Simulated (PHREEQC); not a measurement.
0.11 g of hydrous ferric oxide (600 m²/g; 0.2 weak and 0.005 strong sites per Fe, Dzombak-Morel constants, diffuse double layer) in 1 kg of water with 0.01 mol/kgw of an inert sodium salt and 0.0001 mol/kgw CuCl2, at 25 °C; the pH is set by adding NaOH or the inert anion's acid. Oxygen alone is held at its pressure in air (log pO2 = -0.68). The system is closed to CO2. No solid was allowed to form.

Base run: PHREEQC, ion-association model, wateq4f.dat. Each further column changes one thing. The table gives surface charge σ (C/m²).

```json
[
 {"pH": "3", "base": "0.325", "background salt from 0.01 to 0.001 mol/kgw": "0.260", "oxide from 0.11 to 0.55 g/kgw": "0.327", "0.00031 mol/kgw CdCl2 added": "0.328"},
 {"pH": "3.67", "base": "0.257", "background salt from 0.01 to 0.001 mol/kgw": "0.163", "oxide from 0.11 to 0.55 g/kgw": "0.258", "0.00031 mol/kgw CdCl2 added": "0.261"},
 {"pH": "4.33", "base": "0.181", "background salt from 0.01 to 0.001 mol/kgw": "0.099", "oxide from 0.11 to 0.55 g/kgw": "0.182", "0.00031 mol/kgw CdCl2 added": "0.185"},
 {"pH": "5.67", "base": "0.088", "background salt from 0.01 to 0.001 mol/kgw": "0.040", "oxide from 0.11 to 0.55 g/kgw": "0.073", "0.00031 mol/kgw CdCl2 added": "0.090"},
 {"pH": "6.33", "base": "0.070", "background salt from 0.01 to 0.001 mol/kgw": "0.030", "oxide from 0.11 to 0.55 g/kgw": "0.042", "0.00031 mol/kgw CdCl2 added": "0.072"},
 {"pH": "7", "base": "0.046", "background salt from 0.01 to 0.001 mol/kgw": "0.019", "oxide from 0.11 to 0.55 g/kgw": "0.021", "0.00031 mol/kgw CdCl2 added": "0.050"},
 {"pH": "7.67", "base": "0.024", "background salt from 0.01 to 0.001 mol/kgw": "0.009", "oxide from 0.11 to 0.55 g/kgw": "0.008", "0.00031 mol/kgw CdCl2 added": "0.033"},
 {"pH": "8.33", "base": "0.010", "background salt from 0.01 to 0.001 mol/kgw": "0.004", "oxide from 0.11 to 0.55 g/kgw": "-0.001", "0.00031 mol/kgw CdCl2 added": "0.024"},
 {"pH": "9.67", "base": "-0.008", "background salt from 0.01 to 0.001 mol/kgw": "-0.003", "oxide from 0.11 to 0.55 g/kgw": "-0.024", "0.00031 mol/kgw CdCl2 added": "0.016"},
 {"pH": "10.33", "base": "-0.021", "background salt from 0.01 to 0.001 mol/kgw": "-0.008", "oxide from 0.11 to 0.55 g/kgw": "-0.048", "0.00031 mol/kgw CdCl2 added": "0.012"},
 {"pH": "11", "base": "-0.045", "background salt from 0.01 to 0.001 mol/kgw": "-0.022", "oxide from 0.11 to 0.55 g/kgw": "-0.088", "0.00031 mol/kgw CdCl2 added": "0.004"}
]
```

In at least one series the solution becomes supersaturated in solids that the run did not let form, among them Cu(OH)2. The database's constant for dissolved Cu(OH)2 is higher than later reviews accept. The oxide is taken as insoluble; below pH 4 it would dissolve.
